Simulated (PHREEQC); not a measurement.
Part of a PHREEQC output (ion-association model, phreeqc.dat) (species under 1e-09 mol/kgw left out):

```
Initial solution 1.

-----------------------------Solution composition------------------------------

	Elements           Molality       Moles

	F                 1.570e-02   1.570e-02
	N(-3)             5.300e-03   5.300e-03
	Si                1.900e-06   1.900e-06

----------------------------Description of solution----------------------------

                                       pH  =   3.405      Charge balance
                                       pe  =   4.000
    Specific Conductance (µS/cm,  85°C)  = 2121
                        Density (g/cm³)  =   0.96879
                               Volume (L)  =   1.03263
                        Activity of water  =   1.000
                 Ionic strength (mol/kgw)  =   5.729e-03
                       Mass of water (kg)  =   1.000e+00
                 Total alkalinity (eq/kg)  =  -1.040e-02
                       Temperature (°C)  =  85.00
                  Electrical balance (eq)  =  -1.588e-16
 Percent error, 100*(Cat-|An|)/(Cat+|An|)  =  -0.00
                               Iterations  =  17
                                  Total H  = 1.110440e+02
                                  Total O  = 5.550622e+01

----------------------------Distribution of species----------------------------

                                               Log       Log       Log    mole V
   Species          Molality    Activity  Molality  Activity     Gamma  cm³/mol

   H+              4.275e-04   3.939e-04    -3.369    -3.405    -0.036      0.00
   H2O             5.551e+01   9.996e-01     1.744    -0.000     0.000     18.60
F             1.570e-02
   HF              9.740e-03   9.753e-03    -2.011    -2.011     0.001     13.97
   F-              5.498e-03   5.013e-03    -2.260    -2.300    -0.040     -2.90
   HF2-            2.259e-04   2.062e-04    -3.646    -3.686    -0.040     22.19
   SiF6-2          1.697e-06   1.187e-06    -5.770    -5.925    -0.155     41.84
N(-3)         5.300e-03
   NH4+            5.300e-03   4.821e-03    -2.276    -2.317    -0.041     17.81
   NH3             2.306e-07   2.309e-07    -6.637    -6.637     0.001     24.17
Si            1.900e-06
   SiF6-2          1.697e-06   1.187e-06    -5.770    -5.925    -0.155     41.84
   H4SiO4          2.032e-07   2.035e-07    -6.692    -6.691     0.001     49.23

------------------------------Saturation indices-------------------------------

  Phase               SI** log IAP   log K(358 K,   1 atm)

  Chalcedony       -3.72     -6.69   -2.97  SiO2
  H2(g)           -15.05    -18.18   -3.12  H2
  H2O(g)           -0.25     -0.00    0.25  H2O
  NH3(g)           -7.43     -6.64    0.79  NH3
  O2(g)           -36.80    -39.91   -3.11  O2
  Quartz           -3.45     -6.69   -3.24  SiO2
  SiO2(a)          -4.39     -6.69   -2.30  SiO2

**For a gas, SI = log10(fugacity). Fugacity = pressure * phi / 1 atm.
  For ideal gases, phi = 1.
```

What share of the Si does its main species hold, and what mean charge does dissolved Si carry?

SiF6-2 holds 89 % of the Si; over all its species the charge per Si is -1.79.

Precipitation was switched off in this run. Constants without temperature data keep their 25 °C values here. SiF6-2 is the database's only silicon fluoride. Rows of some solids may be left out of the saturation table. The pe isn't typed and stays at its default of 4, so the indices of metals, sulfur and redox gases mean little. The printed conductance leaves out ions that have no diffusion coefficient in the database. Solids whose constants lack an enthalpy keep their 25 °C log K in the table.
